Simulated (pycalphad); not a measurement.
# Invariant reactions of Al-Mn

Source of the numbers: pycalphad with the COST 507 light-alloy database (1999); pressure 1 atm. The database dates from 1999; later assessments differ in places, in temperatures and in the compounds included. Diffusion is slow at the low end, where real alloys seldom reach equilibrium.

| type | reaction on cooling | T (K) | Mn in phase 1 (wt.%) | Mn in phase 2 (wt.%) | Mn in phase 3 (wt.%) |
|---|---|---|---|---|---|
| peritectic | LIQUID + BCC_A2 → HCP_A3 | 1522.2 | 74.4 | 78.4 | 78.7 |
| peritectic | LIQUID + HCP_A3 → AL8MN5_D810 | 1433.2 | 60.1 | 65.8 | 68.7 |
| peritectoid | BCC_A2 + FCC_A1 → CUB_A13 | 1330.9 | 95.0 | 95.4 | 95.5 |
| peritectic | LIQUID + AL8MN5_D810 → AL11MN4 | 1262.4 | 34.4 | 42.5 | 49.5 |
| eutectoid | BCC_A2 → HCP_A3 + CUB_A13 | 1207.0 | 74.8 | 75.4 | 77.0 |
| peritectic | LIQUID + AL11MN4 → AL4MN | 1193.1 | 22.9 | 33.7 | 42.5 |
| eutectoid | HCP_A3 → AL8MN5_D810 + CUB_A13 | 1143.7 | 68.1 | 71.5 | 74.5 |
| peritectic | LIQUID + AL4MN → AL6MN | 978.0 | 4.2 | 25.3 | 33.7 |
| eutectic | LIQUID → FCC_A1 + AL6MN | 931.1 | 1.5 | 2.1 | 25.3 |

Phases 1 to 3 are ordered by rising Mn content. The map covers 500 K to 2200 K; reactions that its mapper missed or could not classify are not listed.

Database names, with the compositions (at.%) that they take in these runs: AL8MN5_D810: Al 49-67 Mn 33-51; AL11MN4: Al 73 Mn 27; AL4MN: Al 80 Mn 20; AL6MN: Al 86 Mn 14. FCC_A1 is fcc; BCC_A2 is bcc; HCP_A3 is hcp; CUB_A13 is β-Mn. The hcp model here describes the intermediate ε phase of Al-Mn.
